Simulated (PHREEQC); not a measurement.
Acid mine or pickling water

Model water analysis in mg/L, 85 °C, pH 1.87, pe 9.2:

```json
[
 {"constituent": "Na", "mg/L": "99.2"},
 {"constituent": "K", "mg/L": "679"},
 {"constituent": "Ca", "mg/L": "325"},
 {"constituent": "Mg", "mg/L": "30.3"},
 {"constituent": "Cl", "mg/L": "371"},
 {"constituent": "S(6) as SO4", "mg/L": "2820"},
 {"constituent": "Ba", "mg/L": "1.63"},
 {"constituent": "Al", "mg/L": "42.6"}
]
```

Valence states are taken as typed.

All values are PHREEQC results (ion-association model, wateq4f.dat), not measurements.

No solid was allowed to form.

Estimate the ionic strength, charge-balance error.

ionic strength 0.0611 mol/kgw; charge-balance error 11.8 %.

In which forms is Na present?

Na+ 98 %, NaSO4- 1.6 % of the Na.

The solution is supersaturated, for example in Barite, so a real one may precipitate; this is no full list. Complexes and solids missing from the database can't appear. Away from 25 °C the constants follow the database's enthalpies or fits; those with neither stay at their 25 °C values.
